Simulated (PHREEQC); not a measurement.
**Arsenic or selenium liquor: speciation**

Make-up at 25 °C: 0.0023 mol H3AsO4, 0.11 mol NaHCO3 and 0.0033 mol NaCl per kg of water. Closed to the air; pH follows from the charge balance.

Model: ion-association model, wateq4f.dat, run in PHREEQC.

```
Item                      Value
----------------  -------------
pH                         7.55
ionic strength    0.112 mol/kgw
total alkalinity     108 meq/kg
```

| species | molality | activity | log γ |
|---|---|---|---|
| Na+ | 0.109 | 0.0849 | -0.110 |
| HCO3- | 0.101 | 0.0788 | -0.107 |
| CO2 | 0.00486 | 0.00498 | 0.011 |
| NaHCO3 | 0.00367 | 0.00376 | 0.011 |
| Cl- | 0.00330 | 0.00249 | -0.121 |
| HAsO4-2 | 0.00194 | 0.000698 | -0.443 |
| H2AsO4- | 0.000365 | 0.000283 | -0.111 |
| CO3-2 | 0.000354 | 0.000132 | -0.428 |
| NaCO3- | 0.000267 | 0.000209 | -0.107 |
| AsO4-3 | 5.53e-7 | 5.58e-8 | -0.996 |
| OH- | 4.73e-7 | 3.56e-7 | -0.123 |
| H+ | 3.41e-8 | 2.80e-8 | -0.086 |

Precipitation was switched off in this run.
